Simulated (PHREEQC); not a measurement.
Part of a PHREEQC output (ion-association model, phreeqc.dat) (species under 1e-09 mol/kgw left out):

```
Initial solution 1.

-----------------------------Solution composition------------------------------

	Elements           Molality       Moles

	C(4)              6.900e-04   6.900e-04
	Li                6.600e-03   6.600e-03
	Na                1.380e-03   1.380e-03
	Si                6.400e-07   6.400e-07

----------------------------Description of solution----------------------------

                                       pH  =  11.773      Charge balance
                                       pe  =   4.000
    Specific Conductance (µS/cm,  25°C)  = 1612
                        Density (g/cm³)  =   0.99731
                               Volume (L)  =   1.00293
                        Activity of water  =   1.000
                 Ionic strength (mol/kgw)  =   8.629e-03
                       Mass of water (kg)  =   1.000e+00
                 Total alkalinity (eq/kg)  =   7.980e-03
                       Total CO2 (mol/kg)  =   6.900e-04
                       Temperature (°C)  =  25.00
                  Electrical balance (eq)  =  -1.453e-12
 Percent error, 100*(Cat-|An|)/(Cat+|An|)  =  -0.00
                               Iterations  =   9
                                  Total H  = 1.110191e+02
                                  Total O  = 5.551491e+01

----------------------------Distribution of species----------------------------

                                               Log       Log       Log    mole V
   Species          Molality    Activity  Molality  Activity     Gamma  cm³/mol

   OH-             6.617e-03   5.996e-03    -2.179    -2.222    -0.043     -4.04
   H2O             5.551e+01   9.997e-01     1.744    -0.000     0.000     18.07
C(4)          6.900e-04
   CO3-2           6.605e-04   4.541e-04    -3.180    -3.343    -0.163     -5.04
   HCO3-           1.794e-05   1.634e-05    -4.746    -4.787    -0.041     24.76
   NaCO3-          1.159e-05   1.052e-05    -4.936    -4.978    -0.042     -0.94
   NaHCO3          1.141e-08   1.143e-08    -7.943    -7.942     0.001      1.80
Li            6.600e-03
   Li+             6.600e-03   6.019e-03    -2.180    -2.221    -0.040     -1.35
Na            1.380e-03
   Na+             1.368e-03   1.244e-03    -2.864    -2.905    -0.041     -1.39
   NaCO3-          1.159e-05   1.052e-05    -4.936    -4.978    -0.042     -0.94
   NaHCO3          1.141e-08   1.143e-08    -7.943    -7.942     0.001      1.80
Si            6.400e-07
   H3SiO4-         6.018e-07   5.460e-07    -6.221    -6.263    -0.042     28.03
   H2SiO4-2        3.201e-08   2.201e-08    -7.495    -7.657    -0.163     (0)
   H4SiO4          6.237e-09   6.249e-09    -8.205    -8.204     0.001     52.08

------------------------------Saturation indices-------------------------------

  Phase               SI** log IAP   log K(298 K,   1 atm)

  Chalcedony       -4.65     -8.20   -3.55  SiO2
  CO2(g)           -8.74    -10.21   -1.47  CO2
  H2(g)           -31.59    -34.70   -3.10  H2
  H2O(g)           -1.50     -0.00    1.50  H2O
  O2(g)           -20.10    -22.99   -2.89  O2
  Quartz           -4.22     -8.20   -3.98  SiO2
  SiO2(a)          -5.49     -8.20   -2.71  SiO2

**For a gas, SI = log10(fugacity). Fugacity = pressure * phi / 1 atm.
  For ideal gases, phi = 1.
```

Problem. What share of the Si does its main species hold, and what mean charge does dissolved Si carry?

Solution. H3SiO4- holds 94 % of the Si; over all its species the charge per Si is -1.04.

This is a speciation only: nothing precipitates in the calculation. Complexes and solids missing from the database can't appear. Rows of some solids may be left out of the saturation table. The pe isn't typed and stays at its default of 4, so the indices of metals, sulfur and redox gases mean little.
